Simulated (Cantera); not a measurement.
What does this Cantera script print?

```python
import numpy as np
import cantera as ct

gas_names = [...]  # 87 gases of nasa_gas.yaml made of C, H, Si
cond_names = """
    C(gr) C6H6(L) C7H8(L) C8H18(L),n-octa Si(cr) Si(L) SiC(b)
""".split()


# ... load() reads the species with a 1 bar reference pressure and builds the phases ...
atoms = {
    'CH3SiH3': {'C': 1, 'H': 6, 'Si': 1},
    'C2H2': {'C': 2, 'H': 2},
    'H2': {'H': 2},
}
top_T = {'C(gr)': 4500, 'SiC(b)': 3050}  # K; cautious upper limits of use, not melting points


# ... equilibrate(T, P, feed) seeds the gas with the atoms and calls Mixture.equilibrate('TP', solver="vcs", rtol=1e-11, max_steps=5000) ...
results = []
P = 8200  # Pa
for T in [1325, 1425, 1525, 1625, 1725, 1825, 1925, 2025, 2125]:
    for m in [0.1, 0.15, 0.23, 0.34, 0.52, 0.77, 1.2]:
        feed = {'CH3SiH3': 1, 'C2H2': m, 'H2': 2000}  # mol
        mix = equilibrate(T, P, feed)
        results.append((T, P, feed, dict(zip(mix.species_names, mix.species_moles))))

for T, P, feed, n in results:
    print(f"{T:7g} {feed['C2H2']:10.4g}  " + (" + ".join(c for c in cond_names if n.get(c, 0) > 1e-12) or "gas only"))
```

It prints:

```
   1325        0.1  SiC(b)
   1325       0.15  SiC(b)
   1325       0.23  SiC(b)
   1325       0.34  SiC(b)
   1325       0.52  SiC(b)
   1325       0.77  C(gr) + SiC(b)
   1325        1.2  C(gr) + SiC(b)
   1425        0.1  SiC(b)
   1425       0.15  SiC(b)
   1425       0.23  SiC(b)
   1425       0.34  C(gr) + SiC(b)
   1425       0.52  C(gr) + SiC(b)
   1425       0.77  C(gr) + SiC(b)
   1425        1.2  C(gr) + SiC(b)
   1525        0.1  SiC(b)
   1525       0.15  SiC(b)
   1525       0.23  C(gr) + SiC(b)
   1525       0.34  C(gr) + SiC(b)
   1525       0.52  C(gr) + SiC(b)
   1525       0.77  C(gr) + SiC(b)
   1525        1.2  C(gr) + SiC(b)
   1625        0.1  SiC(b)
   1625       0.15  SiC(b)
   1625       0.23  C(gr) + SiC(b)
   1625       0.34  C(gr) + SiC(b)
   1625       0.52  C(gr) + SiC(b)
   1625       0.77  C(gr) + SiC(b)
   1625        1.2  C(gr) + SiC(b)
   1725        0.1  SiC(b)
   1725       0.15  SiC(b)
   1725       0.23  SiC(b)
   1725       0.34  C(gr) + SiC(b)
   1725       0.52  C(gr) + SiC(b)
   1725       0.77  C(gr) + SiC(b)
   1725        1.2  C(gr) + SiC(b)
   1825        0.1  SiC(b)
   1825       0.15  SiC(b)
   1825       0.23  SiC(b)
   1825       0.34  SiC(b)
   1825       0.52  C(gr) + SiC(b)
   1825       0.77  C(gr) + SiC(b)
   1825        1.2  C(gr) + SiC(b)
   1925        0.1  SiC(b)
   1925       0.15  SiC(b)
   1925       0.23  SiC(b)
   1925       0.34  SiC(b)
   1925       0.52  SiC(b)
   1925       0.77  SiC(b)
   1925        1.2  C(gr) + SiC(b)
   2025        0.1  SiC(b)
   2025       0.15  SiC(b)
   2025       0.23  SiC(b)
   2025       0.34  SiC(b)
   2025       0.52  SiC(b)
   2025       0.77  SiC(b)
   2025        1.2  SiC(b)
   2125        0.1  gas only
   2125       0.15  gas only
   2125       0.23  gas only
   2125       0.34  gas only
   2125       0.52  SiC(b)
   2125       0.77  SiC(b)
   2125        1.2  SiC(b)
```

Method: chemical equilibrium by Gibbs-energy minimisation in Cantera with the NASA 1993 tables (ideal gas, pure condensed phases). The feed counts by its element totals alone.
